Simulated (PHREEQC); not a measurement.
Part of a PHREEQC output (ion-association model, phreeqc.dat) (species under 1e-09 mol/kgw left out):

```
Initial solution 1.

-----------------------------Solution composition------------------------------

	Elements           Molality       Moles

	C(4)              9.700e-04   9.700e-04
	Cl                2.405e-04   2.405e-04
	Li                4.700e-07   4.700e-07
	Mn(2)             1.200e-04   1.200e-04
	Na                1.940e-03   1.940e-03

----------------------------Description of solution----------------------------

                                       pH  =  10.671      Charge balance
                                       pe  =   4.000
    Specific Conductance (µS/cm,  17°C)  = 206
                        Density (g/cm³)  =   0.99889
                               Volume (L)  =   1.00123
                        Activity of water  =   1.000
                 Ionic strength (mol/kgw)  =   2.520e-03
                       Mass of water (kg)  =   1.000e+00
                 Total alkalinity (eq/kg)  =   1.940e-03
                       Total CO2 (mol/kg)  =   9.700e-04
                       Temperature (°C)  =  17.00
                  Electrical balance (eq)  =   7.227e-15
 Percent error, 100*(Cat-|An|)/(Cat+|An|)  =   0.00
                               Iterations  =   9
                                  Total H  = 1.110130e+02
                                  Total O  = 5.550939e+01

----------------------------Distribution of species----------------------------

                                               Log       Log       Log    mole V
   Species          Molality    Activity  Molality  Activity     Gamma  cm³/mol

   OH-             2.657e-04   2.514e-04    -3.576    -3.600    -0.024     -4.48
   H2O             5.551e+01   9.999e-01     1.744    -0.000     0.000     18.04
C(4)          9.700e-04
   CO3-2           5.772e-04   4.661e-04    -3.239    -3.332    -0.093     -6.05
   HCO3-           2.673e-04   2.534e-04    -3.573    -3.596    -0.023     24.01
   MnCO3           1.141e-04   1.142e-04    -3.943    -3.942     0.000     (0)
   NaCO3-          1.106e-05   1.048e-05    -4.956    -4.980    -0.024     -1.89
   NaHCO3          2.726e-07   2.728e-07    -6.564    -6.564     0.000      1.80
   MnHCO3+         7.349e-08   6.964e-08    -7.134    -7.157    -0.023     (0)
   CO2             1.366e-08   1.367e-08    -7.864    -7.864     0.000     34.03
Cl            2.405e-04
   Cl-             2.405e-04   2.276e-04    -3.619    -3.643    -0.024     17.79
   MnCl+           3.018e-09   2.860e-09    -8.520    -8.544    -0.023     -5.38
Li            4.700e-07
   Li+             4.700e-07   4.458e-07    -6.328    -6.351    -0.023     -1.16
Mn(2)         1.200e-04
   MnCO3           1.141e-04   1.142e-04    -3.943    -3.942     0.000     (0)
   Mn+2            3.811e-06   3.084e-06    -5.419    -5.511    -0.092    -20.80
   MnOH+           2.007e-06   1.902e-06    -5.697    -5.721    -0.023     (0)
   MnHCO3+         7.349e-08   6.964e-08    -7.134    -7.157    -0.023     (0)
   Mn(OH)3-        5.319e-09   5.041e-09    -8.274    -8.297    -0.023     (0)
   MnCl+           3.018e-09   2.860e-09    -8.520    -8.544    -0.023     -5.38
Na            1.940e-03
   Na+             1.929e-03   1.827e-03    -2.715    -2.738    -0.023     -1.93
   NaCO3-          1.106e-05   1.048e-05    -4.956    -4.980    -0.024     -1.89
   NaHCO3          2.726e-07   2.728e-07    -6.564    -6.564     0.000      1.80

------------------------------Saturation indices-------------------------------

  Phase               SI** log IAP   log K(290 K,   1 atm)

  CO2(g)           -6.50     -7.86   -1.37  CO2
  H2(g)           -29.38    -32.46   -3.08  H2
  H2O(g)           -1.71     -0.00    1.71  H2O
  Halite           -7.94     -6.38    1.56  NaCl
  Hausmannite      13.77     76.84   63.06  Mn3O4
  Manganite         5.16     30.50   25.34  MnOOH
  O2(g)           -27.29    -30.12   -2.83  O2
  Pyrochroite       0.63     15.83   15.20  Mn(OH)2
  Pyrolusite        2.48     45.17   42.70  MnO2:H2O
  Rhodochrosite     2.26     -8.84  -11.10  MnCO3

**For a gas, SI = log10(fugacity). Fugacity = pressure * phi / 1 atm.
  For ideal gases, phi = 1.
```

What share of the Mn does its main species hold, and what mean charge does dissolved Mn carry?

MnCO3 holds 95 % of the Mn; over all its species the charge per Mn is 0.08.

This is a speciation only: nothing precipitates in the calculation. Examples of supersaturated solids here: Rhodochrosite. Others may be too. Rows of some solids may be left out of the saturation table. The pe isn't typed and stays at its default of 4, so the indices of metals, sulfur and redox gases mean little. Solids whose constants lack an enthalpy keep their 25 °C log K in the table.
